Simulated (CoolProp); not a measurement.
A single-stage vapour-compression cycle with CHF3 (R23): evaporating at 210.15 K (dew point), condensing at 243.15 K (bubble point), superheat 8 K, subcooling 8 K, compressor efficiency 0.7, no pressure losses. Each further row changes one setting.

Model: reference Helmholtz-energy equation of state, Penoncello 2003, in CoolProp.

```json
[
 {"case": "as stated", "cooling COP": "3.88", "pressure ratio": "3.71", "discharge temperature (K)": "298.1", "refrigerating effect (kJ/kg)": "196", "volumetric capacity (kJ/m³)": "2200"},
 {"case": "evaporating temperature 215.15 K", "cooling COP": "4.78", "pressure ratio": "2.95", "discharge temperature (K)": "289.3", "refrigerating effect (kJ/kg)": "198", "volumetric capacity (kJ/m³)": "2760"},
 {"case": "condensing temperature 238.15 K", "cooling COP": "4.69", "pressure ratio": "3.12", "discharge temperature (K)": "286.9", "refrigerating effect (kJ/kg)": "203", "volumetric capacity (kJ/m³)": "2280"},
 {"case": "subcooling 13 K", "cooling COP": "4.01", "pressure ratio": "3.71", "discharge temperature (K)": "298.1", "refrigerating effect (kJ/kg)": "203", "volumetric capacity (kJ/m³)": "2280"},
 {"case": "superheat 18 K", "cooling COP": "3.80", "pressure ratio": "3.71", "discharge temperature (K)": "310.6", "refrigerating effect (kJ/kg)": "203", "volumetric capacity (kJ/m³)": "2160"},
 {"case": "compressor efficiency 0.6", "cooling COP": "3.32", "pressure ratio": "3.71", "discharge temperature (K)": "308.4", "refrigerating effect (kJ/kg)": "196", "volumetric capacity (kJ/m³)": "2200"}
]
```
